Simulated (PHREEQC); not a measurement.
Part of a PHREEQC output (ion-association model, wateq4f.dat) (species under 1e-09 mol/kgw left out):

```
Initial solution 1.

-----------------------------Solution composition------------------------------

	Elements           Molality       Moles

	K                 2.200e-03   2.200e-03
	N(5)              1.700e-03   1.700e-03
	S(6)              1.100e-03   1.100e-03

----------------------------Description of solution----------------------------

                                       pH  =   2.829      Charge balance
                                       pe  =   4.000
                        Activity of water  =   1.000
                 Ionic strength (mol/kgw)  =   4.751e-03
                       Mass of water (kg)  =   1.000e+00
                 Total alkalinity (eq/kg)  =  -1.700e-03
                       Temperature (°C)  =  25.00
                  Electrical balance (eq)  =  -7.316e-14
 Percent error, 100*(Cat-|An|)/(Cat+|An|)  =  -0.00
                               Iterations  =   6
                                  Total H  = 1.110141e+02
                                  Total O  = 5.551572e+01

----------------------------Distribution of species----------------------------

                                               Log       Log       Log    mole V
   Species          Molality    Activity  Molality  Activity     Gamma  cm³/mol

   H+              1.587e-03   1.484e-03    -2.799    -2.829    -0.029      0.00
   H2O             5.551e+01   9.999e-01     1.744    -0.000     0.000     18.07
K             2.200e-03
   K+              2.189e-03   2.031e-03    -2.660    -2.692    -0.033     (0)
   KSO4-           1.118e-05   1.040e-05    -4.951    -4.983    -0.031     (0)
N(5)          1.700e-03
   NO3-            1.700e-03   1.576e-03    -2.770    -2.802    -0.033     (0)
S(6)          1.100e-03
   SO4-2           9.756e-04   7.291e-04    -3.011    -3.137    -0.127     (0)
   HSO4-           1.132e-04   1.052e-04    -3.946    -3.978    -0.032     (0)
   KSO4-           1.118e-05   1.040e-05    -4.951    -4.983    -0.031     (0)

------------------------------Saturation indices-------------------------------

  Phase               SI** log IAP   log K(298 K,   1 atm)

  H2(g)           -13.66    -16.81   -3.15  H2
  H2O(g)           -1.51     -0.00    1.51  H2O
  O2(g)           -55.87    -58.77   -2.89  O2

**For a gas, SI = log10(fugacity). Fugacity = pressure * phi / 1 atm.
  For ideal gases, phi = 1.
```

Problem. What share of the S does its main species hold, and what mean charge does dissolved S carry?

Solution. SO4-2 holds 89 % of the S; over all its species the charge per S is -1.89.

This is a speciation only: nothing precipitates in the calculation. Rows of some solids may be left out of the saturation table. The pe isn't typed and stays at its default of 4, so the indices of metals, sulfur and redox gases mean little.
